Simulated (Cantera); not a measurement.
## Equilibrium for sublimation and decomposition of ceramics: SiC + H2

Feed: 1 mol SiC, a varied amount of H2, held at 4.00 mbar.

Method: chemical equilibrium by Gibbs-energy minimisation in Cantera with the NASA 1993 tables (ideal gas, pure condensed phases). Candidate condensed phases: C, C6H6, C7H8, C8H18, Si, SiC; 87 gas species. Rates play no part.

**Question.** Map the stable condensed phases over T = 1823, 1923, 2023, 2123, 2223, 2323, 2423, 2523, 2623, 2723, 2823 K and n(H2) in mol = 0.45, 0.63, 0.88, 1.2, 1.7, 2.5, 3.5, 4.9, 6.8, 9.6.

**Answer.** 
```
T in K \ n(H2) in mol
         0.45 0.63 0.88  1.2  1.7  2.5  3.5  4.9  6.8  9.6
   2823     A    A    A    A    A    B    B    B    B    B
   2723     A    A    A    A    A    A    A    A    A    B
   2623     A    A    A    A    A    A    A    A    A    A
   2523     C    C    A    A    A    A    A    A    A    A
   2423     C    C    C    C    C    C    C    A    A    A
   2323     C    C    C    C    C    C    C    C    C    C
   2223     C    C    C    C    C    C    C    C    C    C
   2123     C    C    C    C    C    C    C    C    C    C
   2023     D    D    D    D    D    D    D    D    D    D
   1923     D    D    D    D    D    D    D    D    D    D
   1823     D    D    D    D    D    D    D    D    D    D
```
A: C; B: gas only; C: C + SiC; D: SiC.
